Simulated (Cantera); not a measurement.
Cantera with NASA thermochemical tables; ideal gases at 1 bar, condensed phases pure. Values are per mole of reaction as written; species without (g) are pure solids or liquids, kept so even where they would boil at 1 bar.

O3(g) + 6 HI(g) + 3 Mg = 3 MgI2 + 3 H2O(g), with ΔH° = -2126.2 kJ and ΔS° = -620.4 J/K at 300 K.

Task: How far is the shortcut ΔG° ≈ ΔH°(300 K) − T·ΔS°(300 K) from the full temperature-dependent value at 425, 575, 725, 875, 1025 K?

Result: 
```
T (K)  shortcut (kJ)  full (kJ)  difference (kJ)  difference in log10 K  condensed phases
-----  -------------  ---------  ---------------  ---------------------  ----------------
425          -1862.6    -1863.5              0.9                  -0.11    Mg(s), MgI2(s)
575          -1769.5    -1773.4              3.9                  -0.35    Mg(s), MgI2(s)
725          -1676.5    -1684.9              8.4                  -0.61    Mg(s), MgI2(s)
875          -1583.4    -1597.7             14.3                  -0.85    Mg(s), MgI2(s)
1025         -1490.4    -1520.3             29.9                  -1.53    Mg(l), MgI2(l)
```
The shortcut ignores heat capacities and the phase changes listed.
